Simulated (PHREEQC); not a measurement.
PHREEQC input (ion-association model, phreeqc.dat):

```
SOLUTION 1
  temp 27
  units mol/kgw
  pH 7 charge
  P 0.0058
  Na 0.0034
END
```

Output (species under 1e-08 mol/kgw left out):

```
Initial solution 1.

-----------------------------Solution composition------------------------------

	Elements           Molality       Moles

	Na                3.400e-03   3.400e-03
	P                 5.800e-03   5.800e-03

----------------------------Description of solution----------------------------

                                       pH  =   2.863      Charge balance
                                       pe  =   4.000
    Specific Conductance (µS/cm,  27°C)  = 831
                        Density (g/cm³)  =   0.99695
                               Volume (L)  =   1.00370
                        Activity of water  =   1.000
                 Ionic strength (mol/kgw)  =   4.867e-03
                       Mass of water (kg)  =   1.000e+00
                 Total alkalinity (eq/kg)  =  -2.400e-03
                       Temperature (°C)  =  27.00
                  Electrical balance (eq)  =   1.228e-17
 Percent error, 100*(Cat-|An|)/(Cat+|An|)  =   0.00
                               Iterations  =  10
                                  Total H  = 1.110264e+02
                                  Total O  = 5.552942e+01

----------------------------Distribution of species----------------------------

                                               Log       Log       Log    mole V
   Species          Molality    Activity  Molality  Activity     Gamma  cm³/mol

   H+              1.467e-03   1.370e-03    -2.834    -2.863    -0.030      0.00
   H2O             5.551e+01   9.998e-01     1.744    -0.000     0.000     18.08
Na            3.400e-03
   Na+             3.400e-03   3.157e-03    -2.469    -2.501    -0.032     -1.32
P             5.800e-03
   H2PO4-          4.866e-03   4.523e-03    -2.313    -2.345    -0.032     33.20
   H3PO4           9.334e-04   9.344e-04    -3.030    -3.029     0.000     47.51
   HPO4-2          2.783e-07   2.072e-07    -6.555    -6.684    -0.128      6.79

------------------------------Saturation indices-------------------------------

  Phase               SI** log IAP   log K(300 K,   1 atm)

  H2(g)           -13.78    -16.88   -3.11  H2
  H2O(g)           -1.45     -0.00    1.45  H2O
  O2(g)           -55.06    -57.97   -2.91  O2

**For a gas, SI = log10(fugacity). Fugacity = pressure * phi / 1 atm.
  For ideal gases, phi = 1.
```

Precipitation was switched off in this run. Rows of some solids may be left out of the saturation table. The pe isn't typed and stays at its default of 4, so the indices of metals, sulfur and redox gases mean little.
